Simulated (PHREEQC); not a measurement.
Solution (25 °C): 0.06 mol NaCl and 0.044 mol MnSO4 per kg of water. Closed to the air; pH follows from the charge balance.

Computed with PHREEQC (ion-association model, wateq4f.dat).

Give the saturation index SI = log(IAP/K) of Halite (NaCl), Pyrochroite (Mn(OH)2), before anything precipitates. Which could form?

Halite -4.32; Pyrochroite -4.38. All of them are undersaturated. (pH 6.42.)
